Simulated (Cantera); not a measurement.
Input (Python, Cantera) and output of one run.

```python
import numpy as np
import cantera as ct

gas_names = """
    NO NO2 N2O N N2
""".split()
cond_names = """
    Ti3O5(a) Ti3O5(b) Ti3O5(L) TiO(a) TiO(b) TiO(L) Ti2O3(a) Ti2O3(b) Ti2O3(L) TiO2(ru) TiO2(L)
""".split()


def load(file, names, dense=False):
    # The tables refer to 1 bar. Condensed volumes are neglected.
    table = {s.name: s for s in ct.Species.list_from_file(file)}
    out = []
    for n in names:
        d = dict(table[n].input_data)
        d["thermo"] = dict(d["thermo"], **{"reference-pressure": 1e5})
        if dense:
            d["equation-of-state"] = {"model": "constant-volume", "density": "1e6 g/cm^3"}
        out.append(ct.Species.from_dict(d))
    return out


species = {s.name: s for s in load("nasa_gas.yaml", gas_names) + load("nasa_condensed.yaml", cond_names)}
# Each term lists the table entries of one substance; the one whose range holds T is used.
reactions = {
    'Ti3O5 + 2 NO(g) = 2 NO2(g) + 3 TiO':
        [(-1, ['Ti3O5(a)', 'Ti3O5(b)', 'Ti3O5(L)']), (-2, ['NO']), (2, ['NO2']), (3, ['TiO(a)', 'TiO(b)', 'TiO(L)'])],
    'N2O(g) + 3 Ti2O3 = 2 N(g) + 2 Ti3O5':
        [(-1, ['N2O']), (-3, ['Ti2O3(a)', 'Ti2O3(b)', 'Ti2O3(L)']), (2, ['N']), (2, ['Ti3O5(a)', 'Ti3O5(b)', 'Ti3O5(L)'])],
    'N2O(g) + 3 Ti2O3 = N2(g) + 2 Ti3O5':
        [(-1, ['N2O']), (-3, ['Ti2O3(a)', 'Ti2O3(b)', 'Ti2O3(L)']), (1, ['N2']), (2, ['Ti3O5(a)', 'Ti3O5(b)', 'Ti3O5(L)'])],
    '4 Ti2O3 + 2 NO2(g) = N2(g) + 8 TiO2':
        [(-4, ['Ti2O3(a)', 'Ti2O3(b)', 'Ti2O3(L)']), (-2, ['NO2']), (1, ['N2']), (8, ['TiO2(ru)', 'TiO2(L)'])],
}


def pick(names, T):
    return next(species[n] for n in names if species[n].thermo.min_temp <= T <= species[n].thermo.max_temp)


results = []
for label, terms in reactions.items():
    print(label)
    print("     T/K   dH/kJ  dS/(J/K)   dG/kJ   log10 K")
    for T in [450, 650, 850, 1050, 1250, 1450, 1650]:
        used = [(nu, pick(names, T)) for nu, names in terms]
        dH = sum(nu * s.thermo.h(T) for nu, s in used) / 1e6
        dS = sum(nu * s.thermo.s(T) for nu, s in used) / 1e3
        dG = dH - T * dS / 1e3
        logK = -dG * 1e6 / (ct.gas_constant * T * np.log(10))
        results.append((label, T, dH, dS, dG, logK, [s.name for _, s in used]))
        print(f"{T:8g} {dH:8.1f} {dS:8.1f} {dG:8.1f} {logK:8.2f}")
```

Output:

```
Ti3O5 + 2 NO(g) = 2 NO2(g) + 3 TiO
     T/K   dH/kJ  dS/(J/K)   dG/kJ   log10 K
     450    713.2     23.5    702.6   -81.56
     650    698.0     -9.7    704.3   -56.60
     850    698.0     -9.8    706.3   -43.40
    1050    699.0     -8.7    708.1   -35.23
    1250    700.5     -7.4    709.7   -29.66
    1450    715.1      4.1    709.2   -25.55
    1650    717.5      5.6    708.3   -22.42
N2O(g) + 3 Ti2O3 = 2 N(g) + 2 Ti3O5
     T/K   dH/kJ  dS/(J/K)   dG/kJ   log10 K
     450    510.1    119.4    456.3   -52.97
     650    526.2    158.3    423.3   -34.01
     850    518.0    147.3    392.8   -24.14
    1050    510.7    139.6    364.1   -18.11
    1250    505.6    135.1    336.7   -14.07
    1450    503.3    133.4    309.9   -11.16
    1650    503.9    133.7    283.2    -8.97
N2O(g) + 3 Ti2O3 = N2(g) + 2 Ti3O5
     T/K   dH/kJ  dS/(J/K)   dG/kJ   log10 K
     450   -437.2     -0.6   -436.9    50.71
     650   -423.4     33.9   -445.4    35.79
     850   -433.7     20.1   -450.8    27.70
    1050   -442.8     10.4   -453.7    22.57
    1250   -449.5      4.5   -455.2    19.02
    1450   -453.3      1.7   -455.7    16.42
    1650   -454.1      1.1   -456.0    14.44
4 Ti2O3 + 2 NO2(g) = N2(g) + 8 TiO2
     T/K   dH/kJ  dS/(J/K)   dG/kJ   log10 K
     450  -1545.0   -200.2  -1454.9   168.88
     650  -1559.2   -227.8  -1411.1   113.40
     850  -1570.3   -242.6  -1364.1    83.82
    1050  -1582.0   -255.0  -1314.3    65.38
    1250  -1594.1   -265.5  -1262.2    52.74
    1450  -1606.4   -274.6  -1208.2    43.52
    1650  -1618.8   -282.7  -1152.4    36.48
```

Cantera with NASA thermochemical tables; ideal gases at 1 bar, condensed phases pure. TiO: taken at fixed stoichiometry. Condensed species are held in their standard states even where they would react or evaporate.
